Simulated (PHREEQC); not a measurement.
# Buffer (model solution)

Consider water at 25 °C with 0.0047 mol NaH2PO4, 0.11 mol Na2CO3 and 0.0052 mol NaCl per kg of water. Closed to the air; pH follows from the charge balance.

Equilibrium calculation in PHREEQC: ion-association model, phreeqc.dat.

```yaml
pH: 10.86
ionic_strength: 0.236 mol/kgw
specific_conductance: 13300 µS/cm
density: 1.010 g/cm³
total_alkalinity: 220 meq/kg
```

```json
[
 {"species": "Na+", "molality": "0.178", "activity": "0.132", "log γ": "-0.131"},
 {"species": "CO3-2", "molality": "0.0524", "activity": "0.0154", "log γ": "-0.533"},
 {"species": "NaCO3-", "molality": "0.0510", "activity": "0.0378", "log γ": "-0.131"},
 {"species": "HCO3-", "molality": "0.00618", "activity": "0.00455", "log γ": "-0.133"},
 {"species": "Cl-", "molality": "0.00520", "activity": "0.00366", "log γ": "-0.153"},
 {"species": "HPO4-2", "molality": "0.00359", "activity": "0.00101", "log γ": "-0.552"}
]
```

This is a speciation only: nothing precipitates in the calculation. Complexes and solids missing from the database can't appear.
